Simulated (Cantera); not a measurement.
Cantera with NASA thermochemical tables; ideal gases at 1 bar, condensed phases pure. Values are per mole of reaction as written; species without (g) are pure solids or liquids, kept so even where they would boil at 1 bar.

**Question.** Between 473 and 773 K, where is each reaction favourable under standard conditions?
- 4 Hg + 2 NO2(g) → 4 HgO + N2(g)

**Answer.** 
- 4 Hg + 2 NO2(g) → 4 HgO + N2(g): ΔG° is -285 kJ at 473 K and -199 kJ at 773 K; it stays negative (K > 1). ΔH° is -413 kJ and ΔS° -276 J/K at 773 K.
